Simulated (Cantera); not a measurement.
Cantera run, input and output.

```python
import numpy as np
import cantera as ct

gas = ct.Solution("gri30.yaml")
gas.TPX = 1423, 1000000, {'C2H6': 0.0031, 'O2': 0.0082, 'N2': 1}
reactor = ct.IdealGasConstPressureReactor(gas, energy="off", clone=False)
net = ct.ReactorNet([reactor])
net.rtol, net.atol = 1e-08, 1e-18
show = ['C2H6', 'O2', 'CH3', 'CH2O', 'C2H']
times = np.geomspace(3e-06, 2, 11)

steps = ct.SolutionArray(gas, extra=["t"])
rows = []
print(f"{'t/s':>10s}{'T/K':>9s}{'P/Pa':>11s}" + "".join(f"{s:>11s}" for s in show))
for t in times:
    while net.time < t:
        t_next = net.step()
        steps.append(gas.state, t=t_next)
    rows.append([np.interp(t, steps.t, y) for y in (steps.T, steps.P, *steps(*show).X.T)])
    print(f"{t:10.3e}{rows[-1][0]:9.1f}{rows[-1][1]:11.4g}" + "".join(f"{x:11.3e}" for x in rows[-1][2:]))
rate = np.gradient(steps.T, steps.t)
print("integrator steps:", len(steps.t))
if steps.T.max() > steps.T[0] + 200:
    print(f"time of steepest temperature rise: {steps.t[rate.argmax()]:.4e} s")
gas.TPX = 1423, 1000000, {'C2H6': 0.0031, 'O2': 0.0082, 'N2': 1}
gas.equilibrate("TP")
print(f"equilibrium (TP): T = {gas.T:.1f} K  " + "  ".join(f"{s} {gas[s].X[0]:.3e}" for s in show))
```

It prints:

```
       t/s      T/K       P/Pa       C2H6         O2        CH3       CH2O        C2H
 3.000e-06   1423.0      1e+06  3.062e-03  8.108e-03  6.274e-06  1.676e-08  1.157e-19
 1.147e-05   1423.0      1e+06  3.041e-03  8.105e-03  2.057e-05  4.634e-07  2.178e-15
 4.384e-05   1423.0      1e+06  2.406e-03  7.945e-03  4.460e-05  3.861e-05  8.625e-11
 1.676e-04   1423.0      1e+06  1.281e-04  5.678e-03  4.807e-05  7.458e-05  1.299e-08
 6.407e-04   1423.0      1e+06  4.298e-06  1.814e-03  1.307e-05  9.307e-06  2.371e-09
 2.449e-03   1423.0      1e+06  8.394e-08  1.425e-04  1.425e-06  3.059e-07  1.769e-11
 9.364e-03   1423.0      1e+06  4.540e-08  3.387e-05  3.863e-07  5.192e-08  2.249e-12
 3.580e-02   1423.0      1e+06  1.076e-08  9.826e-06  1.248e-07  1.178e-08  7.051e-13
 1.369e-01   1423.0      1e+06  1.690e-09  2.310e-06  4.063e-08  2.879e-09  2.222e-13
 5.232e-01   1423.0      1e+06  5.158e-10  2.108e-07  2.133e-08  1.168e-09  1.150e-13
 2.000e+00   1423.0      1e+06  3.710e-10  1.043e-10  1.808e-08  8.564e-10  9.739e-14
integrator steps: 2005
equilibrium (TP): T = 1423.0 K  C2H6 4.898e-23  O2 3.096e-13  CH3 5.985e-15  CH2O 3.048e-11  C2H 3.889e-25
```

Model: GRI-Mech 3.0 (53 species, 325 reactions), integrated in Cantera.
